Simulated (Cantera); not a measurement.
A freely propagating, adiabatic, planar premixed flame of C2H4 : O2 : N2 = 1 : 2.14 : 8.06 (molar parts), equivalence ratio 1.4, unburnt at 525 K and 1.00 atm; mixture-averaged transport, grid criteria slope 0.08 and curve 0.16, no radiation.

Computed with Cantera and GRI-Mech 3.0 (53 species, 325 reactions). GRI-Mech 3.0 was tuned for natural gas; its chemistry of ethylene as a main component is partial and can be far from experiment. Burning velocities carry a grid error of a few per cent, more on coarse grids.

**Question.** How do the results move with these cheaper or finer settings: unity-Lewis-number transport; multicomponent transport; multicomponent+Soret transport; grid criteria slope 0.5, curve 1; grid criteria slope 0.25, curve 0.5; grid criteria slope 0.03, curve 0.06?

**Answer.** 
```tsv
setting	laminar burning velocity	thermal thickness	peak x(C2H)	peak x(CO)	grid points
as above	203 cm/s	0.224 mm	2.48e-5	0.124	146
unity-Lewis-number transport	141 cm/s	0.253 mm	1.77e-5	0.118	145
multicomponent transport	203 cm/s	0.227 mm	2.46e-5	0.124	146
multicomponent+Soret transport	201 cm/s	0.225 mm	2.45e-5	0.124	148
grid criteria slope 0.5, curve 1	212 cm/s	0.265 mm	2.29e-5	0.123	45
grid criteria slope 0.25, curve 0.5	206 cm/s	0.239 mm	2.40e-5	0.124	67
grid criteria slope 0.03, curve 0.06	202 cm/s	0.221 mm	2.49e-5	0.124	371
```
The base run took around 4 core-seconds (rough).
Unity Lewis numbers drop preferential diffusion, which matters most where H2 and H carry the flame; Soret adds thermal diffusion.
